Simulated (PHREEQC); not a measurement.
A PHREEQC input (ion-association model, wateq4f.dat):

```
SOLUTION 1
  temp 25
  units mgL
  pH 5.84
  pe 12
  Na 0.0579
  K 7.9e-06
  Ca 0.118
  Mg 0.00493
  Cl 0.0649
  S(6) 0.11 as SO4
  Alkalinity 0.29 as HCO3
  Zn 0.0162
  Sr 0.0162
END
USE solution 1
EQUILIBRIUM_PHASES 1
  Celestite 0 0
  CO2(g) -2.5 10
END
```

It stops with these messages:

```
ERROR: Calculations terminating due to input errors.
```

The fault: a unit that the program doesn't know. The line should read `units mg/kgw` where the input has `units mgL`. With the mend the run ends at pH 5.30 and ionic strength 1.90e-5 mol/kgw.
